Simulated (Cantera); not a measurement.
Cantera run:

```python
import numpy as np
import cantera as ct

gas_names = """
    H2 H2O2
""".split()
cond_names = """
    NbO2(I) NbO2(II) NbO2(III) NbO2(L) NbO(s) NbO(L)
""".split()


def load(file, names, dense=False):
    # The tables refer to 1 bar. Condensed volumes are neglected.
    table = {s.name: s for s in ct.Species.list_from_file(file)}
    out = []
    for n in names:
        d = dict(table[n].input_data)
        d["thermo"] = dict(d["thermo"], **{"reference-pressure": 1e5})
        if dense:
            d["equation-of-state"] = {"model": "constant-volume", "density": "1e6 g/cm^3"}
        out.append(ct.Species.from_dict(d))
    return out


species = {s.name: s for s in load("nasa_gas.yaml", gas_names) + load("nasa_condensed.yaml", cond_names)}
# Each term lists the table entries of one substance; the one whose range holds T is used.
reactions = {
    '2 NbO2 + H2(g) = H2O2(g) + 2 NbO':
        [(-2, ['NbO2(I)', 'NbO2(II)', 'NbO2(III)', 'NbO2(L)']), (-1, ['H2']), (1, ['H2O2']), (2, ['NbO(s)', 'NbO(L)'])],
}


def pick(names, T):
    return next(species[n] for n in names if species[n].thermo.min_temp <= T <= species[n].thermo.max_temp)


results = []
for label, terms in reactions.items():
    print(label)
    print("     T/K   dH/kJ  dS/(J/K)   dG/kJ   log10 K")
    for T in [350, 425, 500, 575, 650, 725, 800]:
        used = [(nu, pick(names, T)) for nu, names in terms]
        dH = sum(nu * s.thermo.h(T) for nu, s in used) / 1e6
        dS = sum(nu * s.thermo.s(T) for nu, s in used) / 1e3
        dG = dH - T * dS / 1e3
        logK = -dG * 1e6 / (ct.gas_constant * T * np.log(10))
        results.append((label, T, dH, dS, dG, logK, [s.name for _, s in used]))
        print(f"{T:8g} {dH:8.1f} {dS:8.1f} {dG:8.1f} {logK:8.2f}")
```

Result:

```
2 NbO2 + H2(g) = H2O2(g) + 2 NbO
     T/K   dH/kJ  dS/(J/K)   dG/kJ   log10 K
     350    613.2     83.6    583.9   -87.15
     425    611.5     79.1    577.8   -71.02
     500    609.7     75.3    572.1   -59.76
     575    607.9     72.0    566.5   -51.47
     650    606.2     69.1    561.3   -45.10
     725    604.2     66.3    556.2   -40.07
     800    602.0     63.4    551.3   -36.00
```

Cantera with NASA thermochemical tables; ideal gases at 1 bar, condensed phases pure. NbO: taken at fixed stoichiometry. Condensed species are held in their standard states even where they would react or evaporate.
